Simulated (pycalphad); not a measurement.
# Effect of Cu content in Mg-Si-Cu

Source of the numbers: pycalphad with the COST 507 light-alloy database (1999); pressure 1 atm. The data set is of 1999 and partly superseded. Phase fractions are per mole of atoms.

```tsv
alloy	liquidus (K)	first solid	solidus (K)	phases at 550 K
Mg-2.61Si-2.72Cu (at.%)	948	MG2SI	752	hcp 0.84, CUMG2 0.08, MG2SI 0.08
Mg-2.61Si-3.62Cu (at.%)	(withheld)	MG2SI	752	(withheld)
Mg-2.61Si-5.43Cu (at.%)	918	MG2SI	752	hcp 0.76, CUMG2 0.16, MG2SI 0.08
Mg-2.61Si-10.86Cu (at.%)	865	MG2SI	752	hcp 0.60, CUMG2 0.33, MG2SI 0.08
```

Q: Some entries are withheld; supply them.

A: 
- Mg-2.61Si-3.62Cu (at.%), liquidus (K): 938
- Mg-2.61Si-3.62Cu (at.%), phases at 550 K: hcp 0.81, CUMG2 0.11, MG2SI 0.08

Database names, with the compositions (at.%) that they take in these runs: MG2SI: Mg 67 Si 33; CUMG2: Mg 67 Cu 33.
